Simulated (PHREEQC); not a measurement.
PHREEQC input (ion-association model, phreeqc.dat):

```
SOLUTION 1
  temp 59
  units mol/kgw
  pH 7 charge
  S(6) 0.29
  Zn 0.29
  Cl 1.2161
  Cu(2) 0.0069
  Na 0.0023
END
```

Output (species under 1e-12 mol/kgw left out):

```
Initial solution 1.

-----------------------------Solution composition------------------------------

	Elements           Molality       Moles

	Cl                1.216e+00   1.216e+00
	Cu(2)             6.900e-03   6.900e-03
	Na                2.300e-03   2.300e-03
	S(6)              2.900e-01   2.900e-01
	Zn                2.900e-01   2.900e-01

----------------------------Description of solution----------------------------

                                       pH  =   0.174      Charge balance
                                       pe  =   4.000
    Specific Conductance (µS/cm,  59°C)  = 436117
                        Density (g/cm³)  =   1.03945
                               Volume (L)  =   1.05020
                        Activity of water  =   0.961
                 Ionic strength (mol/kgw)  =   1.357e+00
                       Mass of water (kg)  =   1.000e+00
                 Total alkalinity (eq/kg)  =  -1.200e+00
                       Temperature (°C)  =  59.00
                  Electrical balance (eq)  =   3.332e-14
 Percent error, 100*(Cat-|An|)/(Cat+|An|)  =   0.00
                               Iterations  =  16
                                  Total H  = 1.122124e+02
                                  Total O  = 5.666622e+01

----------------------------Distribution of species----------------------------

                                               Log       Log       Log    mole V
   Species          Molality    Activity  Molality  Activity     Gamma  cm³/mol

   H+              9.271e-01   6.703e-01    -0.033    -0.174    -0.141      0.00
   H2O             5.551e+01   9.607e-01     1.744    -0.017     0.000     18.31
Cl            1.216e+00
   Cl-             7.986e-01   4.597e-01    -0.098    -0.338    -0.240     19.37
   ZnCl+           1.010e-01   5.703e-02    -0.996    -1.244    -0.248      1.92
   ZnCl4-2         4.099e-02   5.642e-03    -1.387    -2.249    -0.861    159.64
   ZnCl3-          3.404e-02   1.923e-02    -1.468    -1.716    -0.248      9.64
   ZnCl2           2.271e-02   3.103e-02    -1.644    -1.508     0.136     57.33
   CuCl+           3.915e-03   2.211e-03    -2.407    -2.655    -0.248     -1.98
   CuCl2           5.556e-04   7.593e-04    -3.255    -3.120     0.136     57.50
   CuCl3-          3.766e-06   2.127e-06    -5.424    -5.672    -0.248     (0)
   CuCl4-2         7.218e-08   9.934e-09    -7.142    -8.003    -0.861     (0)
   ZnOHCl          1.915e-10   2.618e-10    -9.718    -9.582     0.136     (0)
Cu(2)         6.900e-03
   CuCl+           3.915e-03   2.211e-03    -2.407    -2.655    -0.248     -1.98
   Cu+2            2.311e-03   4.010e-04    -2.636    -3.397    -0.761    -25.14
   CuCl2           5.556e-04   7.593e-04    -3.255    -3.120     0.136     57.50
   CuSO4           1.146e-04   1.566e-04    -3.941    -3.805     0.136     15.93
   CuCl3-          3.766e-06   2.127e-06    -5.424    -5.672    -0.248     (0)
   CuCl4-2         7.218e-08   9.934e-09    -7.142    -8.003    -0.861     (0)
   CuOH+           1.017e-11   5.747e-12   -10.992   -11.241    -0.248     (0)
H(0)          3.435e-12
   H2              1.718e-12   2.347e-12   -11.765   -11.629     0.136     28.58
Na            2.300e-03
   Na+             2.275e-03   1.671e-03    -2.643    -2.777    -0.134      0.78
   NaSO4-          2.522e-05   1.575e-05    -4.598    -4.803    -0.205     23.76
S(6)          2.900e-01
   HSO4-           2.729e-01   2.315e-01    -0.564    -0.635    -0.071     42.64
   SO4-2           1.275e-02   1.549e-03    -1.894    -2.810    -0.916     21.92
   ZnSO4           4.033e-03   5.511e-03    -2.394    -2.259     0.136     18.05
   CuSO4           1.146e-04   1.566e-04    -3.941    -3.805     0.136     15.93
   Zn(SO4)2-2      1.059e-04   5.487e-05    -3.975    -4.261    -0.286     11.24
   NaSO4-          2.522e-05   1.575e-05    -4.598    -4.803    -0.205     23.76
Zn            2.900e-01
   ZnCl+           1.010e-01   5.703e-02    -0.996    -1.244    -0.248      1.92
   Zn+2            8.716e-02   1.200e-02    -1.060    -1.921    -0.861    -24.76
   ZnCl4-2         4.099e-02   5.642e-03    -1.387    -2.249    -0.861    159.64
   ZnCl3-          3.404e-02   1.923e-02    -1.468    -1.716    -0.248      9.64
   ZnCl2           2.271e-02   3.103e-02    -1.644    -1.508     0.136     57.33
   ZnSO4           4.033e-03   5.511e-03    -2.394    -2.259     0.136     18.05
   Zn(SO4)2-2      1.059e-04   5.487e-05    -3.975    -4.261    -0.286     11.24
   ZnOH+           2.250e-10   1.909e-10    -9.648    -9.719    -0.071     (0)
   ZnOHCl          1.915e-10   2.618e-10    -9.718    -9.582     0.136     (0)

------------------------------Saturation indices-------------------------------

  Phase               SI** log IAP   log K(332 K,   1 atm)

  H2(g)            -8.49    -11.63   -3.14  H2
  H2O(g)           -0.75     -0.02    0.73  H2O
  Halite           -4.71     -3.11    1.59  NaCl
  O2(g)           -56.25    -59.31   -3.06  O2
  Zn(OH)2(e)      -13.11     -1.61   11.50  Zn(OH)2

**For a gas, SI = log10(fugacity). Fugacity = pressure * phi / 1 atm.
  For ideal gases, phi = 1.
```

This is a speciation only: nothing precipitates in the calculation. The ionic strength is past about 0.7 mol/kgw, beyond the range of this activity model, so the values are rough. Constants without temperature data keep their 25 °C values here. Rows of some solids may be left out of the saturation table. The pe isn't typed and stays at its default of 4, so the indices of metals, sulfur and redox gases mean little. The printed conductance leaves out ions that have no diffusion coefficient in the database. Solids whose constants lack an enthalpy keep their 25 °C log K in the table.
